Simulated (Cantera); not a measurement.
Input: 1 mol C2F6, held at 1727 °C and 1.00 bar.

Cantera equilibrium calculation (NASA polynomials, part measured and part estimated; ideal gas, pure solids and liquids). Candidate condensed phases: C; 13 gas species. The feed counts by its element totals alone. Gases not in the tables: C2F6 and larger saturated fluorocarbons. The numbers say what is thermodynamically allowed, not how fast it happens.

Base state: CF4 0.985, CF2 0.0111, CF3 0.00287, F 0.00113 (mole fractions); condensed: C(graphite).

**Question.** What changes in the equilibrium state with this change: temperature from 1727 °C to 2325 °C?

**Answer.** 
```csv
species,before,after
CF4,0.985,0.525
CF2,0.0111,0.354
F,0.00113,0.0777
CF3,0.00287,0.0396
CF,5.22e-6,0.00339
C2F2,8.96e-8,5.33e-5
C2F4,5.89e-6,0.000144
"C(graphite), mol",0.491,0.160
```
The tables' values for C2F4 are old estimates; treat these amounts as uncertain.

**Question.** What changes in the equilibrium state with this change: C2F6 replaced by CH2F2?

**Answer.** 
```json
[
 {"species": "HF", "before": "0", "after": "1.000"},
 {"species": "H2", "before": "0", "after": "9.55e-5"},
 {"species": "F", "before": "0.00113", "after": "6.84e-5"},
 {"species": "CF4", "before": "0.985", "after": "1.34e-5"},
 {"species": "CF2", "before": "0.0111", "after": "4.09e-5"},
 {"species": "H", "before": "0", "after": "1.59e-5"},
 {"species": "CF3", "before": "0.00287", "after": "6.45e-7"},
 {"species": "C(graphite), mol", "before": "0.491", "after": "1.000"}
]
```
Further candidate phases: C6H6, C7H8, C8H18.

**Question.** What changes in the equilibrium state with this change: temperature from 1727 °C to 1127 °C?

**Answer.** 
| species | before | after |
|---|---|---|
| CF4 | 0.985 | 1.000 |
| CF2 | 0.0111 | 8.61e-6 |
| CF3 | 0.00287 | 8.55e-6 |
| F | 0.00113 | 3.22e-7 |
| C(graphite), mol | 0.491 | 0.500 |
